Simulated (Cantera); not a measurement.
An isothermal, constant-pressure homogeneous reactor starts with C2H4 : O2 : N2 = 0.012 : 0.0069 : 1 (molar parts), at 1248 K and 490000 Pa.

Model: GRI-Mech 3.0 (53 species, 325 reactions), integrated in Cantera. GRI-Mech 3.0 was tuned for natural gas; its chemistry of ethylene as a main component is partial and can be far from experiment. GRI-Mech 3.0 stops at C3 and has no aromatics, soot or wall deposition, so with more carbon than oxygen in the feed, carbon stays in small species such as C2H2 where larger ones or solid carbon would form.

x: mole fraction; the columns are a selection and need not sum to one.

```
t (s)      x C2H4      x O2     x H2O       x H     x CH2
--------  -------  --------  --------  --------  --------
2.00e-5    0.0118   0.00677  1.10e-11  1.99e-11    <1e-12
0.000126   0.0118   0.00677   2.83e-8   2.57e-8    <1e-12
0.000795  0.00703   0.00254   0.00224   5.23e-6         …
0.00501   0.00486  0.000540   0.00326   1.14e-6         …
0.0316    0.00351   6.93e-5   0.00344   2.82e-7         …
0.199     0.00232   4.97e-6   0.00344   7.78e-8  7.59e-11
1.26      0.00138   2.84e-8   0.00342   4.04e-8  1.40e-12
7.93      0.00115    <1e-12   0.00331   3.57e-8  1.15e-12
50.0      0.00104    <1e-12   0.00289   2.78e-8    <1e-12
```

Some entries are withheld; supply them.


- 0.000795, x CH2: 9.29e-8
- 0.00501, x CH2: 1.35e-8
- 0.0316, x CH2: 1.38e-9
